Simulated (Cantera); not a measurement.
A Cantera script and what it prints.

```python
import numpy as np
import cantera as ct

gas_names = [...]  # 151 gases of nasa_gas.yaml made of C, H, N, O, Si
cond_names = """
    C(gr) C6H6(L) C7H8(L) C8H18(L),n-octa H2O(s) H2O(L) Si(cr) Si(L) SiC(b) SiO2(Lqz) SiO2(hqz) SiO2(L)
    Si2N2O(s) Si3N4(a)
""".split()


# ... load() reads the species with a 1 bar reference pressure and builds the phases ...
atoms = {
    'HMDSO': {'Si': 2, 'C': 6, 'H': 18, 'O': 1},
    'NO': {'N': 1, 'O': 1},
    'N2': {'N': 2},
}
top_T = {'C(gr)': 4500, 'SiC(b)': 3050, 'Si2N2O(s)': 2100, 'Si3N4(a)': 2400}  # K; cautious upper limits of use, not melting points


# ... equilibrate(T, P, feed) seeds the gas with the atoms and calls Mixture.equilibrate('TP', solver="vcs", rtol=1e-11, max_steps=5000) ...
results = []
P = 16  # Pa
for T in [548, 648, 748, 848, 948, 1048, 1148, 1248, 1348, 1448, 1548, 1648, 1748, 1848]:
    for m in [1.5, 1.8, 2.1, 2.5, 2.9, 3.4, 4, 4.6, 5.4, 6.4]:
        feed = {'HMDSO': 1, 'NO': m, 'N2': 54}  # mol
        mix = equilibrate(T, P, feed)
        results.append((T, P, feed, dict(zip(mix.species_names, mix.species_moles))))

for T, P, feed, n in results:
    print(f"{T:7g} {feed['NO']:10.4g}  " + (" + ".join(c for c in cond_names if n.get(c, 0) > 1e-12) or "gas only"))
```

It prints:

```
    548        1.5  C(gr) + SiO2(Lqz) + Si2N2O(s)
    548        1.8  C(gr) + SiO2(Lqz) + Si2N2O(s)
    548        2.1  C(gr) + SiO2(Lqz) + Si2N2O(s)
    548        2.5  C(gr) + SiO2(Lqz) + Si2N2O(s)
    548        2.9  C(gr) + SiO2(Lqz) + Si2N2O(s)
    548        3.4  C(gr) + SiO2(Lqz)
    548          4  C(gr) + SiO2(Lqz)
    548        4.6  C(gr) + SiO2(Lqz)
    548        5.4  C(gr) + SiO2(Lqz)
    548        6.4  C(gr) + SiO2(Lqz)
    648        1.5  C(gr) + SiO2(Lqz) + Si2N2O(s)
    648        1.8  C(gr) + SiO2(Lqz) + Si2N2O(s)
    648        2.1  C(gr) + SiO2(Lqz) + Si2N2O(s)
    648        2.5  C(gr) + SiO2(Lqz) + Si2N2O(s)
    648        2.9  C(gr) + SiO2(Lqz) + Si2N2O(s)
    648        3.4  C(gr) + SiO2(Lqz)
    648          4  C(gr) + SiO2(Lqz)
    648        4.6  C(gr) + SiO2(Lqz)
    648        5.4  C(gr) + SiO2(Lqz)
    648        6.4  C(gr) + SiO2(Lqz)
    748        1.5  C(gr) + SiO2(Lqz) + Si2N2O(s)
    748        1.8  C(gr) + SiO2(Lqz) + Si2N2O(s)
    748        2.1  C(gr) + SiO2(Lqz) + Si2N2O(s)
    748        2.5  C(gr) + SiO2(Lqz) + Si2N2O(s)
    748        2.9  C(gr) + SiO2(Lqz) + Si2N2O(s)
    748        3.4  C(gr) + SiO2(Lqz)
    748          4  C(gr) + SiO2(Lqz)
    748        4.6  C(gr) + SiO2(Lqz)
    748        5.4  C(gr) + SiO2(Lqz)
    748        6.4  C(gr) + SiO2(Lqz)
    848        1.5  C(gr) + SiO2(hqz) + Si2N2O(s)
    848        1.8  C(gr) + SiO2(hqz) + Si2N2O(s)
    848        2.1  C(gr) + SiO2(hqz) + Si2N2O(s)
    848        2.5  C(gr) + SiO2(hqz) + Si2N2O(s)
    848        2.9  C(gr) + SiO2(hqz) + Si2N2O(s)
    848        3.4  C(gr) + SiO2(hqz)
    848          4  C(gr) + SiO2(hqz)
    848        4.6  C(gr) + SiO2(hqz)
    848        5.4  C(gr) + SiO2(hqz)
    848        6.4  C(gr) + SiO2(hqz)
    948        1.5  C(gr) + Si2N2O(s)
    948        1.8  C(gr) + Si2N2O(s)
    948        2.1  C(gr) + Si2N2O(s)
    948        2.5  C(gr) + SiO2(hqz) + Si2N2O(s)
    948        2.9  C(gr) + SiO2(hqz) + Si2N2O(s)
    948        3.4  C(gr) + SiO2(hqz) + Si2N2O(s)
    948          4  C(gr) + SiO2(hqz) + Si2N2O(s)
    948        4.6  C(gr) + SiO2(hqz) + Si2N2O(s)
    948        5.4  C(gr) + SiO2(hqz) + Si2N2O(s)
    948        6.4  C(gr) + SiO2(hqz)
   1048        1.5  C(gr) + Si2N2O(s)
   1048        1.8  C(gr) + Si2N2O(s)
   1048        2.1  C(gr) + Si2N2O(s)
   1048        2.5  C(gr) + Si2N2O(s)
   1048        2.9  C(gr) + Si2N2O(s)
   1048        3.4  C(gr) + Si2N2O(s)
   1048          4  C(gr) + Si2N2O(s)
   1048        4.6  C(gr) + Si2N2O(s)
   1048        5.4  C(gr) + Si2N2O(s)
   1048        6.4  SiO2(hqz) + Si2N2O(s)
   1148        1.5  C(gr) + Si2N2O(s)
   1148        1.8  C(gr) + Si2N2O(s)
   1148        2.1  C(gr) + Si2N2O(s)
   1148        2.5  C(gr) + Si2N2O(s)
   1148        2.9  C(gr) + Si2N2O(s)
   1148        3.4  C(gr) + Si2N2O(s)
   1148          4  C(gr) + Si2N2O(s)
   1148        4.6  C(gr) + Si2N2O(s)
   1148        5.4  C(gr) + Si2N2O(s)
   1148        6.4  SiO2(hqz) + Si2N2O(s)
   1248        1.5  C(gr) + Si2N2O(s)
   1248        1.8  C(gr) + Si2N2O(s)
   1248        2.1  C(gr) + Si2N2O(s)
   1248        2.5  C(gr) + Si2N2O(s)
   1248        2.9  C(gr) + Si2N2O(s)
   1248        3.4  C(gr) + Si2N2O(s)
   1248          4  C(gr) + Si2N2O(s)
   1248        4.6  C(gr) + Si2N2O(s)
   1248        5.4  C(gr) + Si2N2O(s)
   1248        6.4  SiO2(hqz) + Si2N2O(s)
   1348        1.5  C(gr) + SiC(b)
   1348        1.8  C(gr) + SiC(b)
   1348        2.1  C(gr) + SiC(b)
   1348        2.5  C(gr) + SiC(b)
   1348        2.9  C(gr) + SiC(b)
   1348        3.4  SiC(b) + Si2N2O(s)
   1348          4  SiC(b) + Si2N2O(s)
   1348        4.6  SiC(b) + Si2N2O(s)
   1348        5.4  SiC(b) + Si2N2O(s)
   1348        6.4  SiO2(hqz) + Si2N2O(s)
   1448        1.5  C(gr) + SiC(b)
   1448        1.8  C(gr) + SiC(b)
   1448        2.1  C(gr) + SiC(b)
   1448        2.5  C(gr) + SiC(b)
   1448        2.9  C(gr) + SiC(b)
   1448        3.4  SiC(b)
   1448          4  SiC(b) + Si2N2O(s)
   1448        4.6  SiC(b) + Si2N2O(s)
   1448        5.4  SiC(b) + Si2N2O(s)
   1448        6.4  Si2N2O(s)
   1548        1.5  C(gr) + SiC(b)
   1548        1.8  C(gr) + SiC(b)
   1548        2.1  C(gr) + SiC(b)
   1548        2.5  C(gr) + SiC(b)
   1548        2.9  C(gr) + SiC(b)
   1548        3.4  SiC(b)
   1548          4  SiC(b)
   1548        4.6  SiC(b)
   1548        5.4  SiC(b)
   1548        6.4  SiC(b)
   1648        1.5  C(gr) + SiC(b)
   1648        1.8  C(gr) + SiC(b)
   1648        2.1  C(gr) + SiC(b)
   1648        2.5  C(gr) + SiC(b)
   1648        2.9  C(gr) + SiC(b)
   1648        3.4  SiC(b)
   1648          4  SiC(b)
   1648        4.6  SiC(b)
   1648        5.4  SiC(b)
   1648        6.4  SiC(b)
   1748        1.5  C(gr) + SiC(b)
   1748        1.8  C(gr) + SiC(b)
   1748        2.1  C(gr) + SiC(b)
   1748        2.5  C(gr) + SiC(b)
   1748        2.9  C(gr) + SiC(b)
   1748        3.4  SiC(b)
   1748          4  SiC(b)
   1748        4.6  SiC(b)
   1748        5.4  SiC(b)
   1748        6.4  SiC(b)
   1848        1.5  C(gr) + SiC(b)
   1848        1.8  C(gr) + SiC(b)
   1848        2.1  C(gr) + SiC(b)
   1848        2.5  C(gr) + SiC(b)
   1848        2.9  C(gr) + SiC(b)
   1848        3.4  SiC(b)
   1848          4  SiC(b)
   1848        4.6  SiC(b)
   1848        5.4  SiC(b)
   1848        6.4  SiC(b)
```

Equilibrium computed with Cantera from the NASA thermochemical tables; the gas is ideal and each condensed phase is pure. The feed counts by its element totals alone. Mutual solubility and eutectic melting of coexisting phases are not modelled. The tables hold silica as quartz up to 1696 K and as liquid above; real silica turns to tridymite and cristobalite and melts near 1996 K.
